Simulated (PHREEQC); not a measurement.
2.4 g of hydrous ferric oxide (600 m²/g; 0.2 weak and 0.005 strong sites per Fe, Dzombak-Morel constants, diffuse double layer) in 1 kg of water with 0.05 mol/kgw of an inert sodium salt and 5e-05 mol/kgw CuSO4, at 25 °C; the pH is set by adding NaOH or the inert anion's acid. O2 is buffered at 0.21 atm. No CO2 enters from the air. Precipitation was switched off in this run.

Base run: PHREEQC, ion-association model, wateq4f.dat. Each further column changes one thing. The table gives S sorbed (%).

```csv
pH,base,no electrostatic term (-no_edl),background salt from 0.05 to 0.005 mol/kgw,oxide from 2.4 to 12 g/kgw,0.0049 mol/kgw NaH2PO4 added
3,100.0,0.6,100.0,100.0,?
4.33,99.9,0.7,100.0,100.0,0.9
5,99.7,0.7,100.0,99.9,0.2
6.33,89.5,0.7,?,?,0.0
7.67,6.5,?,?,?,0.0
9,0.0,0.6,0.0,0.2,0.0
9.67,0.0,0.2,0.0,0.0,0.0
11,0.0,0.0,0.0,0.0,0.0
```

Question: Some entries are withheld; supply them.

Answer: 
- 3, 0.0049 mol/kgw NaH2PO4 added: 6.2
- 6.33, background salt from 0.05 to 0.005 mol/kgw: 97.3
- 6.33, oxide from 2.4 to 12 g/kgw: 97.7
- 7.67, no electrostatic term (-no_edl): 1.1
- 7.67, background salt from 0.05 to 0.005 mol/kgw: 12.7
- 7.67, oxide from 2.4 to 12 g/kgw: 24.9

The database's constant for dissolved Cu(OH)2 is higher than later reviews accept. The oxide is taken as insoluble; below pH 4 it would dissolve. In at least one series the solution becomes supersaturated in solids that the run did not let form, among them Tenorite. H3PO4, which wateq4f.dat lacks, is added to it with the constant of phreeqc.dat. The database has no phosphate complexes of Cu.
